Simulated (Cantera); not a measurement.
A perfectly stirred reactor is fed with C₂H₄ : O₂ : N₂ = 1 : 5.88 : 29.4 (molar parts), equivalence ratio 0.51, at 975 Torr; it is adiabatic with a 675 K inlet, and is followed from long to short residence time, starting on the burning branch (τ in s: 0.031, 0.019, 0.011, 0.0064, 0.0038, 0.0022, 0.0013, 0.00077, 0.00046, 0.00027, 0.00016, 9.3e-05).

Computed with Cantera and GRI-Mech 3.0 (53 species, 325 reactions). GRI-Mech 3.0 was tuned for natural gas; its chemistry of ethylene as a main component is partial and can be far from experiment.

Problem. What does this change do: inlet temperature 675 to 450 K?

Solution. 
```json
[
 {"quantity": "blow-out, bracketed by the residence times tried", "before": "burning at 0.160 ms, out at 93.0 µs", "after": "burning at 0.460 ms, out at 0.270 ms"},
 {"quantity": "x(C₂H₄) at τ = 31.0 ms", "before": "9.90e-6", "after": "1.99e-5"},
 {"quantity": "x(O₂) at τ = 31.0 ms", "before": "0.0794", "after": "0.0797"},
 {"quantity": "x(CH₂CO) at τ = 31.0 ms", "before": "6.56e-6", "after": "1.26e-5"},
 {"quantity": "x(C₂H₂) at τ = 31.0 ms", "before": "1.91e-6", "after": "1.99e-6"},
 {"quantity": "x(HO₂) at τ = 31.0 ms", "before": "3.26e-6", "after": "6.57e-6"},
 {"quantity": "x(C₂H₄) at τ = 1.30 ms", "before": "5.95e-5", "after": "0.000137"},
 {"quantity": "x(O₂) at τ = 1.30 ms", "before": "0.0811", "after": "0.0832"},
 {"quantity": "x(CH₂CO) at τ = 1.30 ms", "before": "3.91e-5", "after": "7.18e-5"},
 {"quantity": "x(C₂H₂) at τ = 1.30 ms", "before": "4.44e-6", "after": "5.02e-6"},
 {"quantity": "x(HO₂) at τ = 1.30 ms", "before": "1.81e-5", "after": "3.56e-5"}
]
```
